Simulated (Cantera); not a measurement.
Cantera with NASA thermochemical tables; ideal gases at 1 bar, condensed phases pure. Values are per mole of reaction as written; species without (g) are pure solids or liquids, kept so even where they would boil at 1 bar. NbO: taken at fixed stoichiometry.

2 NbO + 2 NO(g) + 3 H2(g) ⇌ 2 NH3(g) + 2 NbO2(g), with ΔH° = 164.8 kJ and ΔS° = 25.3 J/K at 300 K.

**Question.** How far is the shortcut ΔG° ≈ ΔH°(300 K) − T·ΔS°(300 K) from the full temperature-dependent value at 2523, 2623, 2723, 2823, 2923 K?

**Answer.** 
| T (K) | shortcut (kJ) | full (kJ) | difference (kJ) | difference in log10 K | condensed phases |
|---|---|---|---|---|---|
| 2523 | 100.9 | 281.5 | -180.6 | 3.74 | NbO(l) |
| 2623 | 98.3 | 296.6 | -198.3 | 3.95 | NbO(l) |
| 2723 | 95.8 | 311.8 | -216.0 | 4.14 | NbO(l) |
| 2823 | 93.3 | 327.2 | -234.0 | 4.33 | NbO(l) |
| 2923 | 90.7 | 342.7 | -252.0 | 4.50 | NbO(l) |
The shortcut ignores heat capacities and the phase changes listed.
